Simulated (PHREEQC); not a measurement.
PHREEQC input (ion-association model, phreeqc.dat):

```
SOLUTION 1
  temp 25
  units mol/kgw
  pH 7 charge
  Br 0.029
  Cl 0.177
  Al 0.059
END
```

Output (species under 1e-08 mol/kgw left out):

```
Initial solution 1.

-----------------------------Solution composition------------------------------

	Elements           Molality       Moles

	Al                5.900e-02   5.900e-02
	Br                2.900e-02   2.900e-02
	Cl                1.770e-01   1.770e-01

----------------------------Description of solution----------------------------

                                       pH  =   1.649      Charge balance
                                       pe  =   4.000
    Specific Conductance (µS/cm,  25°C)  = 23449
                        Density (g/cm³)  =   1.00559
                               Volume (L)  =   1.00460
                        Activity of water  =   0.995
                 Ionic strength (mol/kgw)  =   3.830e-01
                       Mass of water (kg)  =   1.000e+00
                 Total alkalinity (eq/kg)  =  -2.900e-02
                       Temperature (°C)  =  25.00
                  Electrical balance (eq)  =   1.980e-13
 Percent error, 100*(Cat-|An|)/(Cat+|An|)  =   0.00
                               Iterations  =  11
                                  Total H  = 1.110415e+02
                                  Total O  = 5.550623e+01

----------------------------Distribution of species----------------------------

                                               Log       Log       Log    mole V
   Species          Molality    Activity  Molality  Activity     Gamma  cm³/mol

   H+              2.901e-02   2.244e-02    -1.537    -1.649    -0.112      0.00
   H2O             5.551e+01   9.950e-01     1.744    -0.002     0.000     18.07
Al            5.900e-02
   Al+3            5.899e-02   5.846e-03    -1.229    -2.233    -1.004    -40.53
   AlOH+2          1.029e-05   2.575e-06    -4.987    -5.589    -0.602    -26.76
Br            2.900e-02
   Br-             2.900e-02   1.846e-02    -1.538    -1.734    -0.196     25.07
Cl            1.770e-01
   Cl-             1.770e-01   1.183e-01    -0.752    -0.927    -0.175     18.61

------------------------------Saturation indices-------------------------------

  Phase               SI** log IAP   log K(298 K,   1 atm)

  Al(OH)3(a)       -8.09      2.71   10.80  Al(OH)3
  Gibbsite         -5.40      2.71    8.11  Al(OH)3
  H2(g)           -11.35    -14.45   -3.10  H2
  H2O(g)           -1.50     -0.00    1.50  H2O
  O2(g)           -60.60    -63.49   -2.89  O2

**For a gas, SI = log10(fugacity). Fugacity = pressure * phi / 1 atm.
  For ideal gases, phi = 1.
```

No solid was allowed to form. Rows of some solids may be left out of the saturation table. The pe isn't typed and stays at its default of 4, so the indices of metals, sulfur and redox gases mean little.
